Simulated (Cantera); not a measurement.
Predominance diagram of B at 777 °C against the partial pressures of O2 and N2 (log10, bar). Source: NASA polynomial tables (part measured, part estimated), evaluated in Cantera. Candidates: B(s), BN(s), B2O3(l). Only these pure phases compete in this equilibrium. 

### Question
Which phase is stable at these pairs, and which metal-bearing vapour leads over it? (-4.8, -17.8); (-14.2, -11.1); (-30.9, -17.8); (-14.2, -20); (-26.1, -2.2); (-30.9, -20); (-21.4, -6.7)

### Answer
```json
[
 {"log p(O2)": "-4.8", "log p(N2)": "-17.8", "phase": "B2O3(l)", "chief vapour": "B2O3", "log p (bar)": "-10.5"},
 {"log p(O2)": "-14.2", "log p(N2)": "-11.1", "phase": "B2O3(l)", "chief vapour": "B2O3", "log p (bar)": "-10.5"},
 {"log p(O2)": "-30.9", "log p(N2)": "-17.8", "phase": "B2O3(l)", "chief vapour": "B2O3", "log p (bar)": "-10.5"},
 {"log p(O2)": "-14.2", "log p(N2)": "-20", "phase": "B2O3(l)", "chief vapour": "B2O3", "log p (bar)": "-10.5"},
 {"log p(O2)": "-26.1", "log p(N2)": "-2.2", "phase": "BN(s)", "chief vapour": "B2O3", "log p (bar)": "-13.0"},
 {"log p(O2)": "-30.9", "log p(N2)": "-20", "phase": "B2O3(l)", "chief vapour": "B2O3", "log p (bar)": "-10.5"},
 {"log p(O2)": "-21.4", "log p(N2)": "-6.7", "phase": "B2O3(l)", "chief vapour": "B2O3", "log p (bar)": "-10.5"}
]
```
